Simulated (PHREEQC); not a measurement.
PHREEQC input (ion-association model, wateq4f.dat):

```
SOLUTION 1
  temp 25
  units mol/kgw
  pH 7 charge
  Ba 0.063
  Br 0.022
  K 0.022
END
```

Output (species under 1e-10 mol/kgw left out):

```
Initial solution 1.

-----------------------------Solution composition------------------------------

	Elements           Molality       Moles

	Ba                6.300e-02   6.300e-02
	Br                2.200e-02   2.200e-02
	K                 2.200e-02   2.200e-02

----------------------------Description of solution----------------------------

                                       pH  =  12.928      Charge balance
                                       pe  =   4.000
                        Activity of water  =   0.996
                 Ionic strength (mol/kgw)  =   1.979e-01
                       Mass of water (kg)  =   1.000e+00
                 Total alkalinity (eq/kg)  =   1.260e-01
                       Temperature (°C)  =  25.00
                  Electrical balance (eq)  =  -6.363e-14
 Percent error, 100*(Cat-|An|)/(Cat+|An|)  =  -0.00
                               Iterations  =  10
                                  Total H  = 1.111384e+02
                                  Total O  = 5.563222e+01

----------------------------Distribution of species----------------------------

                                               Log       Log       Log    mole V
   Species          Molality    Activity  Molality  Activity     Gamma  cm³/mol

   OH-             1.195e-01   8.455e-02    -0.923    -1.073    -0.150     (0)
   H2O             5.551e+01   9.962e-01     1.744    -0.002     0.000     18.07
Ba            6.300e-02
   Ba+2            5.647e-02   1.688e-02    -1.248    -1.773    -0.524     (0)
   BaOH+           6.533e-03   4.831e-03    -2.185    -2.316    -0.131     (0)
Br            2.200e-02
   Br-             2.200e-02   1.643e-02    -1.658    -1.784    -0.127     (0)
K             2.200e-02
   K+              2.200e-02   1.568e-02    -1.658    -1.805    -0.147     (0)

------------------------------Saturation indices-------------------------------

  Phase               SI** log IAP   log K(298 K,   1 atm)

  H2(g)           -33.86    -37.01   -3.15  H2
  H2O(g)           -1.51     -0.00    1.51  H2O
  O2(g)           -15.48    -18.37   -2.89  O2

**For a gas, SI = log10(fugacity). Fugacity = pressure * phi / 1 atm.
  For ideal gases, phi = 1.
```

No solid was allowed to form. Rows of some solids may be left out of the saturation table. The pe isn't typed and stays at its default of 4, so the indices of metals, sulfur and redox gases mean little.
